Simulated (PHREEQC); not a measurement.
Part of a PHREEQC output (ion-association model, phreeqc.dat) (species under 1e-09 mol/kgw left out):

```
Initial solution 1.

-----------------------------Solution composition------------------------------

	Elements           Molality       Moles

	Ca                6.761e-03   6.761e-03
	Cl                2.183e-03   2.183e-03
	Fe(3)             6.160e-03   6.160e-03
	K                 1.138e-02   1.138e-02
	Li                5.145e-04   5.145e-04
	Mg                9.913e-04   9.913e-04
	Na                1.392e-02   1.392e-02
	Pb                8.929e-05   8.929e-05
	S(6)              2.686e-02   2.686e-02

----------------------------Description of solution----------------------------

                                       pH  =   4.100
                                       pe  =  12.500
    Specific Conductance (µS/cm,  25°C)  = 4329
                        Density (g/cm³)  =   1.00083
                               Volume (L)  =   1.00339
                        Activity of water  =   0.999
                 Ionic strength (mol/kgw)  =   7.901e-02
                       Mass of water (kg)  =   1.000e+00
                 Total alkalinity (eq/kg)  =  -4.317e-03
                       Temperature (°C)  =  25.00
                  Electrical balance (eq)  =  -3.923e-03
 Percent error, 100*(Cat-|An|)/(Cat+|An|)  =  -4.38
                               Iterations  =  20
                                  Total H  = 1.110208e+02
                                  Total O  = 5.562183e+01

----------------------------Distribution of species----------------------------

                                               Log       Log       Log    mole V
   Species          Molality    Activity  Molality  Activity     Gamma  cm³/mol

   H+              9.513e-05   7.943e-05    -4.022    -4.100    -0.078      0.00
   H2O             5.551e+01   9.989e-01     1.744    -0.000     0.000     18.07
Ca            6.761e-03
   Ca+2            4.143e-03   1.730e-03    -2.383    -2.762    -0.379    -17.50
   CaSO4           2.617e-03   2.665e-03    -2.582    -2.574     0.008      7.50
   CaHSO4+         1.751e-06   1.391e-06    -5.757    -5.857    -0.100     (0)
Cl            2.183e-03
   Cl-             2.182e-03   1.709e-03    -2.661    -2.767    -0.106     18.31
   PbCl+           9.638e-07   7.659e-07    -6.016    -6.116    -0.100      8.09
   FeCl+2          6.708e-07   2.718e-07    -6.173    -6.566    -0.392     (0)
   FeCl2+          2.601e-09   2.075e-09    -8.585    -8.683    -0.098     (0)
   PbCl2           2.037e-09   2.074e-09    -8.691    -8.683     0.008     34.97
Fe(3)         6.160e-03
   Fe(OH)2+        2.220e-03   1.781e-03    -2.654    -2.749    -0.096     (0)
   FeOH+2          1.055e-03   4.276e-04    -2.977    -3.369    -0.392     (0)
   FeSO4+          6.269e-04   5.002e-04    -3.203    -3.301    -0.098     (0)
   Fe3(OH)4+5      5.730e-04   1.831e-06    -3.242    -5.737    -2.495     (0)
   Fe2(OH)2+4      1.946e-04   4.922e-06    -3.711    -5.308    -1.597     (0)
   Fe(SO4)2-       1.193e-04   9.478e-05    -3.923    -4.023    -0.100     (0)
   Fe+3            2.668e-05   5.267e-06    -4.574    -5.278    -0.705     (0)
   Fe(OH)3         2.833e-06   2.885e-06    -5.548    -5.540     0.008     (0)
   FeCl+2          6.708e-07   2.718e-07    -6.173    -6.566    -0.392     (0)
   FeHSO4+2        2.668e-07   1.064e-07    -6.574    -6.973    -0.399     (0)
   FeCl2+          2.601e-09   2.075e-09    -8.585    -8.683    -0.098     (0)
K             1.138e-02
   K+              1.074e-02   8.394e-03    -1.969    -2.076    -0.107      9.21
   KSO4-           6.368e-04   5.109e-04    -3.196    -3.292    -0.096     34.34
Li            5.145e-04
   Li+             4.955e-04   4.007e-04    -3.305    -3.397    -0.092     -1.18
   LiSO4-          1.899e-05   1.515e-05    -4.722    -4.820    -0.098     (0)
Mg            9.913e-04
   Mg+2            5.326e-04   2.301e-04    -3.274    -3.638    -0.365    -21.20
   MgSO4           4.587e-04   4.671e-04    -3.338    -3.331     0.008      5.84
Na            1.392e-02
   Na+             1.334e-02   1.066e-02    -1.875    -1.972    -0.098     -1.14
   NaSO4-          5.766e-04   4.626e-04    -3.239    -3.335    -0.096     15.98
Pb            8.929e-05
   PbSO4           5.384e-05   5.483e-05    -4.269    -4.261     0.008     (0)
   Pb+2            2.823e-05   1.126e-05    -4.549    -4.949    -0.399    -14.91
   Pb(SO4)2-2      6.250e-06   2.492e-06    -5.204    -5.603    -0.399     (0)
   PbCl+           9.638e-07   7.659e-07    -6.016    -6.116    -0.100      8.09
   PbOH+           3.474e-09   2.760e-09    -8.459    -8.559    -0.100     (0)
   PbCl2           2.037e-09   2.074e-09    -8.691    -8.683     0.008     34.97
S(6)          2.686e-02
   SO4-2           2.153e-02   8.662e-03    -1.667    -2.062    -0.395     15.45
   CaSO4           2.617e-03   2.665e-03    -2.582    -2.574     0.008      7.50
   KSO4-           6.368e-04   5.109e-04    -3.196    -3.292    -0.096     34.34
   FeSO4+          6.269e-04   5.002e-04    -3.203    -3.301    -0.098     (0)
   NaSO4-          5.766e-04   4.626e-04    -3.239    -3.335    -0.096     15.98
   MgSO4           4.587e-04   4.671e-04    -3.338    -3.331     0.008      5.84
   Fe(SO4)2-       1.193e-04   9.478e-05    -3.923    -4.023    -0.100     (0)
   HSO4-           8.418e-05   6.689e-05    -4.075    -4.175    -0.100     40.51
   PbSO4           5.384e-05   5.483e-05    -4.269    -4.261     0.008     (0)
   LiSO4-          1.899e-05   1.515e-05    -4.722    -4.820    -0.098     (0)
   Pb(SO4)2-2      6.250e-06   2.492e-06    -5.204    -5.603    -0.399     (0)
   CaHSO4+         1.751e-06   1.391e-06    -5.757    -5.857    -0.100     (0)
   FeHSO4+2        2.668e-07   1.064e-07    -6.574    -6.973    -0.399     (0)

------------------------------Saturation indices-------------------------------

  Phase               SI** log IAP   log K(298 K,   1 atm)

  Anglesite         0.78     -7.01   -7.79  PbSO4
  Fe(OH)3(a)        2.13      7.02    4.89  Fe(OH)3
  Goethite          8.02      7.02   -1.00  FeOOH
  Gypsum           -0.24     -4.83   -4.58  CaSO4:2H2O
  H2(g)           -33.25    -36.35   -3.10  H2
  H2O(g)           -1.50     -0.00    1.50  H2O
  Halite           -6.31     -4.74    1.57  NaCl
  Hematite         18.05     14.04   -4.01  Fe2O3
  Jarosite-K       11.77      2.56   -9.21  KFe3(SO4)2(OH)6
  O2(g)           -16.79    -19.68   -2.89  O2
  Pb(OH)2          -4.90      3.25    8.15  Pb(OH)2
  Sylvite          -5.74     -4.84    0.90  KCl

**For a gas, SI = log10(fugacity). Fugacity = pressure * phi / 1 atm.
  For ideal gases, phi = 1.
```

**Question.** What share of the Li does its main species hold, and what mean charge does dissolved Li carry?

**Answer.** Li+ holds 96 % of the Li; over all its species the charge per Li is 0.93.

This is a speciation only: nothing precipitates in the calculation. The solution is supersaturated, for example in Jarosite-K, Fe(OH)3(a), so a real one may precipitate; this is no full list. Species that the database lacks are ignored. Rows of some solids may be left out of the saturation table. The printed conductance leaves out ions that have no diffusion coefficient in the database.
